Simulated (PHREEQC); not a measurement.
**Acid mine or pickling water (model solution)**

Model water analysis in mg/L, 74 °C, pH 2.21, pe 12.4: Na 55.4; K 0.349; Ca 64.9; Mg 28.8; Cl 28.1; S(6) as SO4 927; Cu(2) 5.61; Ba 0.248; Zn 11.

Na is adjusted to close the charge balance.
Valence states are taken as typed.

Computed with PHREEQC (ion-association model, phreeqc.dat).

This is a speciation only: nothing precipitates in the calculation.

Problem. Predict the ionic strength, specific conductance.

Solution. ionic strength 0.0189 mol/kgw; specific conductance 7560 µS/cm.

Problem. In which forms is Mg present?

Solution. Mg+2 55 %, MgSO4 45 % of the Mg.

The solution is supersaturated, for example in Barite, so a real one may precipitate; this is no full list. Complexes and solids missing from the database can't appear. Away from 25 °C the constants follow the database's enthalpies or fits; those with neither stay at their 25 °C values.
